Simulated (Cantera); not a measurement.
An adiabatic, constant-pressure homogeneous reactor starts with 13.9 % C₂H₄, 18.1 % O₂, 68.1 % N₂, at 1575 K and 5480 Torr.

Model: GRI-Mech 3.0 (53 species, 325 reactions), integrated in Cantera. GRI-Mech 3.0 was tuned for natural gas; its chemistry of ethylene as a main component is partial and can be far from experiment.

Task: Predict: time of steepest temperature rise; temperature at 9.00 s; equilibrium temperature; x(O₂) at 9.00 s; x(H₂O₂) at 9.00 s; x(H) at 9.00 s; x(HCN) at 9.00 s; x(CO₂) at 9.00 s; x(H₂O) at 9.00 s.

Result: 
```
Quantity                                                            Result
---------------------------------  ---------------------------------------
time of steepest temperature rise                                  3.62 µs
temperature at 9.00 s                                               2767 K
equilibrium temperature                                             2767 K
x(O₂) at 9.00 s                    5.89e-6 (gas-phase equilibrium 5.89e-6)
x(H₂O₂) at 9.00 s                  4.29e-9 (gas-phase equilibrium 4.29e-9)
x(H) at 9.00 s                       0.0109 (gas-phase equilibrium 0.0109)
x(HCN) at 9.00 s                   2.80e-6 (gas-phase equilibrium 2.80e-6)
x(CO₂) at 9.00 s                     0.0105 (gas-phase equilibrium 0.0105)
x(H₂O) at 9.00 s                     0.0552 (gas-phase equilibrium 0.0552)
```
